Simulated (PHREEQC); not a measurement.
## Phosphoric acid bath: speciation

Dissolve 29 mmol/kgw H3PO4 and 0.025 mmol/kgw H4SiO4 at 80 °C. Closed to the air; pH follows from the charge balance.

All values are PHREEQC results (ion-association model, phreeqc.dat), not measurements.

Task: Give the saturation index SI = log(IAP/K) of Quartz (SiO2), SiO2(a) (SiO2), Chalcedony (SiO2), before anything precipitates. Which could form?

Result: Quartz -1.30; SiO2(a) -2.27; Chalcedony -1.59. All of them are undersaturated. (pH 2.06.)

Constants without temperature data keep their 25 °C values here.

A positive SI says that a solid can form, not how fast.
